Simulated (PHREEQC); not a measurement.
Geothermal or formation water (model solution)

Synthetic water in mg/kgw, 20 °C, pH 6.25:

```csv
constituent,mg/kgw
Na,1530
K,114
Ca,441
Mg,70.5
Cl,3220
S(6) as SO4,283
Alkalinity as HCO3,131
Br,69.3
```

Cl is adjusted to close the charge balance.
Valence states are taken as typed.

Computed with PHREEQC (Pitzer model, pitzer.dat).

### Question
Give the saturation index SI = log(IAP/K) of Glauberite (Na2Ca(SO4)2), Thenardite (Na2SO4), before anything precipitates. Which could form?

### Answer
Glauberite -5.93; Thenardite -5.42. All of them are undersaturated. (pH 6.25.)
